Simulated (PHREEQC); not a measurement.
Part of a PHREEQC output (ion-association model, wateq4f.dat) (species under 1e-09 mol/kgw left out):

```
Initial solution 1.

-----------------------------Solution composition------------------------------

	Elements           Molality       Moles

	Ca                1.200e-01   1.200e-01
	Cl                5.000e-01   5.000e-01
	Cu(2)             1.300e-01   1.300e-01

----------------------------Description of solution----------------------------

                                       pH  =   3.931      Charge balance
                                       pe  =   4.000
                        Activity of water  =   0.989
                 Ionic strength (mol/kgw)  =   5.569e-01
                       Mass of water (kg)  =   1.000e+00
                 Total alkalinity (eq/kg)  =  -1.562e-14
                       Temperature (°C)  =  80.00
                  Electrical balance (eq)  =  -1.391e-13
 Percent error, 100*(Cat-|An|)/(Cat+|An|)  =  -0.00
                               Iterations  =   8
                                  Total H  = 1.110127e+02
                                  Total O  = 5.550637e+01

----------------------------Distribution of species----------------------------

                                               Log       Log       Log    mole V
   Species          Molality    Activity  Molality  Activity     Gamma  cm³/mol

   H+              1.583e-04   1.173e-04    -3.801    -3.931    -0.130      0.00
   OH-             3.469e-09   2.060e-09    -8.460    -8.686    -0.226     (0)
   H2O             5.551e+01   9.890e-01     1.744    -0.005     0.000     18.54
Ca            1.200e-01
   Ca+2            1.200e-01   2.614e-02    -0.921    -1.583    -0.662     (0)
Cl            5.000e-01
   Cl-             3.987e-01   2.414e-01    -0.399    -0.617    -0.218     (0)
   CuCl+           8.221e-02   5.045e-02    -1.085    -1.297    -0.212     (0)
   CuCl2           9.503e-03   1.080e-02    -2.022    -1.966     0.056     (0)
   CuCl3-          3.433e-05   2.106e-05    -4.464    -4.676    -0.212     (0)
   CuCl4-2         4.235e-07   7.466e-08    -6.373    -7.127    -0.754     (0)
Cu(2)         1.300e-01
   CuCl+           8.221e-02   5.045e-02    -1.085    -1.297    -0.212     (0)
   Cu+2            3.809e-02   7.993e-03    -1.419    -2.097    -0.678     (0)
   CuCl2           9.503e-03   1.080e-02    -2.022    -1.966     0.056     (0)
   Cu2(OH)2+2      7.859e-05   1.999e-05    -4.105    -4.699    -0.595     (0)
   CuCl3-          3.433e-05   2.106e-05    -4.464    -4.676    -0.212     (0)
   CuOH+           1.099e-06   6.741e-07    -5.959    -6.171    -0.212     (0)
   CuCl4-2         4.235e-07   7.466e-08    -6.373    -7.127    -0.754     (0)
   Cu(OH)2         1.045e-08   1.188e-08    -7.981    -7.925     0.056     (0)

------------------------------Saturation indices-------------------------------

  Phase               SI** log IAP   log K(353 K,   1 atm)

  Atacamite         1.76      6.97    5.21  Cu2(OH)3Cl
  Cu(OH)2          -1.14      5.75    6.90  Cu(OH)2
  H2(g)           -15.86    -19.21   -3.35  H2
  H2O(g)           -0.31     -0.00    0.31  H2O
  Melanothallite   -5.66     -3.33    2.32  CuCl2
  O2(g)           -35.87    -38.98   -3.11  O2
  Portlandite     -12.99      6.27   19.26  Ca(OH)2
  Tenorite         -0.12      5.76    5.88  CuO

**For a gas, SI = log10(fugacity). Fugacity = pressure * phi / 1 atm.
  For ideal gases, phi = 1.
```

Q: What share of the Cu does its main species hold, and what mean charge does dissolved Cu carry?

A: CuCl+ holds 63 % of the Cu; over all its species the charge per Cu is 1.22.

This is a speciation only: nothing precipitates in the calculation. Examples of supersaturated solids here: Atacamite. Others may be too. At this temperature some constants are extrapolated from 25 °C, and those without enthalpy data are left unchanged. Rows of some solids may be left out of the saturation table. The pe isn't typed and stays at its default of 4, so the indices of metals, sulfur and redox gases mean little. Solids whose constants lack an enthalpy keep their 25 °C log K in the table.
